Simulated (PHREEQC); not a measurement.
Part of a PHREEQC output (ion-association model, wateq4f.dat) (species under 1e-09 mol/kgw left out):

```
Initial solution 1.

-----------------------------Solution composition------------------------------

	Elements           Molality       Moles

	Ca                1.920e-03   1.920e-03
	Cl                3.080e-03   3.080e-03
	K                 2.570e-03   2.570e-03
	Mg                8.950e-05   8.950e-05
	Mn(2)             2.100e-05   2.100e-05
	Na                2.320e-03   2.320e-03
	S(6)              4.240e-03   4.240e-03

----------------------------Description of solution----------------------------

                                       pH  =   2.850
                                       pe  =  12.400
                        Activity of water  =   1.000
                 Ionic strength (mol/kgw)  =   1.499e-02
                       Mass of water (kg)  =   1.000e+00
                 Total alkalinity (eq/kg)  =  -1.902e-03
                       Temperature (°C)  =  25.00
                  Electrical balance (eq)  =  -7.070e-04
 Percent error, 100*(Cat-|An|)/(Cat+|An|)  =  -3.55
                               Iterations  =   4
                                  Total H  = 1.110143e+02
                                  Total O  = 5.552318e+01

----------------------------Distribution of species----------------------------

                                               Log       Log       Log    mole V
   Species          Molality    Activity  Molality  Activity     Gamma  cm³/mol

   H+              1.570e-03   1.413e-03    -2.804    -2.850    -0.046      0.00
   H2O             5.551e+01   9.997e-01     1.744    -0.000     0.000     18.07
Ca            1.920e-03
   Ca+2            1.518e-03   9.458e-04    -2.819    -3.024    -0.205     (0)
   CaSO4           3.982e-04   3.996e-04    -3.400    -3.398     0.001     (0)
   CaHSO4+         3.739e-06   3.307e-06    -5.427    -5.481    -0.053     (0)
Cl            3.080e-03
   Cl-             3.080e-03   2.717e-03    -2.511    -2.566    -0.055     (0)
   MnCl+           1.325e-07   1.176e-07    -6.878    -6.930    -0.052     (0)
K             2.570e-03
   K+              2.533e-03   2.234e-03    -2.596    -2.651    -0.055     (0)
   KSO4-           3.740e-05   3.324e-05    -4.427    -4.478    -0.051     (0)
Mg            8.950e-05
   Mg+2            6.827e-05   4.292e-05    -4.166    -4.367    -0.202     (0)
   MgSO4           2.123e-05   2.131e-05    -4.673    -4.671     0.001     (0)
Mn(2)         2.100e-05
   Mn+2            1.688e-05   1.062e-05    -4.773    -4.974    -0.201     (0)
   MnSO4           3.986e-06   4.000e-06    -5.399    -5.398     0.001     (0)
   MnCl+           1.325e-07   1.176e-07    -6.878    -6.930    -0.052     (0)
Na            2.320e-03
   Na+             2.296e-03   2.034e-03    -2.639    -2.692    -0.053     (0)
   NaSO4-          2.429e-05   2.158e-05    -4.615    -4.666    -0.051     (0)
S(6)          4.240e-03
   SO4-2           3.423e-03   2.117e-03    -2.466    -2.674    -0.209     (0)
   CaSO4           3.982e-04   3.996e-04    -3.400    -3.398     0.001     (0)
   HSO4-           3.284e-04   2.908e-04    -3.484    -3.536    -0.053     (0)
   KSO4-           3.740e-05   3.324e-05    -4.427    -4.478    -0.051     (0)
   NaSO4-          2.429e-05   2.158e-05    -4.615    -4.666    -0.051     (0)
   MgSO4           2.123e-05   2.131e-05    -4.673    -4.671     0.001     (0)
   MnSO4           3.986e-06   4.000e-06    -5.399    -5.398     0.001     (0)
   CaHSO4+         3.739e-06   3.307e-06    -5.427    -5.481    -0.053     (0)

------------------------------Saturation indices-------------------------------

  Phase               SI** log IAP   log K(298 K,   1 atm)

  Birnessite      -12.38     31.23   43.60  MnO2
  Brucite         -15.51      1.33   16.84  Mg(OH)2
  Epsomite         -4.90     -7.04   -2.14  MgSO4:7H2O
  Gypsum           -1.12     -5.70   -4.58  CaSO4:2H2O
  H2(g)           -30.50    -33.65   -3.15  H2
  H2O(g)           -1.51     -0.00    1.51  H2O
  Halite           -6.84     -5.26    1.58  NaCl
  Hausmannite     -28.35     32.68   61.03  Mn3O4
  Manganite        -9.36     15.98   25.34  MnOOH
  Mirabilite       -6.94     -8.06   -1.11  Na2SO4:10H2O
  MnCl2:4H2O      -12.82    -10.11    2.71  MnCl2:4H2O
  MnSO4           -10.32     -7.65    2.67  MnSO4
  Nsutite         -11.34     31.23   42.56  MnO2
  O2(g)           -22.19    -25.08   -2.89  O2
  Portlandite     -20.12      2.68   22.80  Ca(OH)2
  Pyrochroite     -14.47      0.73   15.20  Mn(OH)2
  Pyrolusite      -10.15     31.23   41.38  MnO2
  Thenardite       -7.88     -8.06   -0.18  Na2SO4

**For a gas, SI = log10(fugacity). Fugacity = pressure * phi / 1 atm.
  For ideal gases, phi = 1.
```

Question: What share of the S does its main species hold, and what mean charge does dissolved S carry?

Answer: SO4-2 holds 81 % of the S; over all its species the charge per S is -1.71.

This is a speciation only: nothing precipitates in the calculation. Complexes and solids missing from the database can't appear. Rows of some solids may be left out of the saturation table.
